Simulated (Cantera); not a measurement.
An adiabatic, constant-pressure homogeneous reactor starts with C₂H₄ : O₂ : N₂ = 1 : 2.73 : 16 (molar parts), at 1823 K and 1.00 atm.

Computed with Cantera and GRI-Mech 3.0 (53 species, 325 reactions). GRI-Mech 3.0 was tuned for natural gas; its chemistry of ethylene as a main component is partial and can be far from experiment.

Predict: time of steepest temperature rise; temperature at 5.00 s; equilibrium temperature; x(O₂) at 5.00 s; x(H₂O₂) at 5.00 s; x(OH) at 5.00 s; x(N₂O) at 5.00 s.


| Quantity | Value |
|---|---|
| time of steepest temperature rise | 15.4 µs |
| temperature at 5.00 s | 2798 K |
| equilibrium temperature | 2798 K |
| x(O₂) at 5.00 s | 0.0127 (gas-phase equilibrium 0.0127) |
| x(H₂O₂) at 5.00 s | 1.01e-7 (gas-phase equilibrium 1.01e-7) |
| x(OH) at 5.00 s | 0.0139 (gas-phase equilibrium 0.0139) |
| x(N₂O) at 5.00 s | 4.98e-7 (gas-phase equilibrium 4.98e-7) |
